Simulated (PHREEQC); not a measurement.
Part of a PHREEQC output (ion-association model, phreeqc.dat) (species under 1e-09 mol/kgw left out):

```
Initial solution 1.

-----------------------------Solution composition------------------------------

	Elements           Molality       Moles

	Ca                1.300e-02   1.300e-02
	Cl                3.800e-03   3.800e-03
	F                 5.000e-03   5.000e-03
	Na                8.800e-03   8.800e-03
	S(6)              1.300e-02   1.300e-02

----------------------------Description of solution----------------------------

                                       pH  =   7.386      Charge balance
                                       pe  =   4.000
    Specific Conductance (µS/cm,  25°C)  = 2874
                        Density (g/cm³)  =   0.99918
                               Volume (L)  =   1.00302
                        Activity of water  =   0.999
                 Ionic strength (mol/kgw)  =   4.631e-02
                       Mass of water (kg)  =   1.000e+00
                 Total alkalinity (eq/kg)  =   1.256e-15
                       Temperature (°C)  =  25.00
                  Electrical balance (eq)  =  -4.937e-11
 Percent error, 100*(Cat-|An|)/(Cat+|An|)  =  -0.00
                               Iterations  =   4
                                  Total H  = 1.110124e+02
                                  Total O  = 5.555822e+01

----------------------------Distribution of species----------------------------

                                               Log       Log       Log    mole V
   Species          Molality    Activity  Molality  Activity     Gamma  cm³/mol

   OH-             3.012e-07   2.459e-07    -6.521    -6.609    -0.088     -3.88
   H+              4.800e-08   4.113e-08    -7.319    -7.386    -0.067      0.00
   H2O             5.551e+01   9.993e-01     1.744    -0.000     0.000     18.07
Ca            1.300e-02
   Ca+2            9.476e-03   4.570e-03    -2.023    -2.340    -0.317    -17.64
   CaSO4           3.524e-03   3.561e-03    -2.453    -2.448     0.005      7.50
   CaOH+           2.232e-08   1.843e-08    -7.651    -7.735    -0.083     (0)
   CaHSO4+         1.166e-09   9.628e-10    -8.933    -9.016    -0.083     (0)
Cl            3.800e-03
   Cl-             3.800e-03   3.113e-03    -2.420    -2.507    -0.087     18.25
F             5.000e-03
   F-              4.983e-03   4.069e-03    -2.302    -2.390    -0.088     -1.14
   NaF             1.651e-05   1.669e-05    -4.782    -4.778     0.005      7.26
   HF              2.483e-07   2.510e-07    -6.605    -6.600     0.005     12.50
   HF2-            4.747e-09   3.919e-09    -8.324    -8.407    -0.083     22.23
Na            8.800e-03
   Na+             8.596e-03   7.127e-03    -2.066    -2.147    -0.081     -1.22
   NaSO4-          1.879e-04   1.565e-04    -3.726    -3.805    -0.079     15.37
   NaF             1.651e-05   1.669e-05    -4.782    -4.778     0.005      7.26
S(6)          1.300e-02
   SO4-2           9.288e-03   4.382e-03    -2.032    -2.358    -0.326     15.21
   CaSO4           3.524e-03   3.561e-03    -2.453    -2.448     0.005      7.50
   NaSO4-          1.879e-04   1.565e-04    -3.726    -3.805    -0.079     15.37
   HSO4-           2.123e-08   1.752e-08    -7.673    -7.756    -0.083     40.45
   CaHSO4+         1.166e-09   9.628e-10    -8.933    -9.016    -0.083     (0)

------------------------------Saturation indices-------------------------------

  Phase               SI** log IAP   log K(298 K,   1 atm)

  Fluorite          3.48     -7.12  -10.60  CaF2
  Gypsum           -0.12     -4.70   -4.58  CaSO4:2H2O
  H2(g)           -22.82    -25.92   -3.10  H2
  H2O(g)           -1.50     -0.00    1.50  H2O
  Halite           -6.22     -4.65    1.57  NaCl
  O2(g)           -37.64    -40.54   -2.89  O2

**For a gas, SI = log10(fugacity). Fugacity = pressure * phi / 1 atm.
  For ideal gases, phi = 1.
```

**Question.** What share of the S does its main species hold, and what mean charge does dissolved S carry?

**Answer.** SO4-2 holds 71 % of the S; over all its species the charge per S is -1.44.

No solid was allowed to form. Saturation is exceeded, for instance for Fluorite; the values hold only as long as no solid forms. Rows of some solids may be left out of the saturation table. The pe isn't typed and stays at its default of 4, so the indices of metals, sulfur and redox gases mean little.
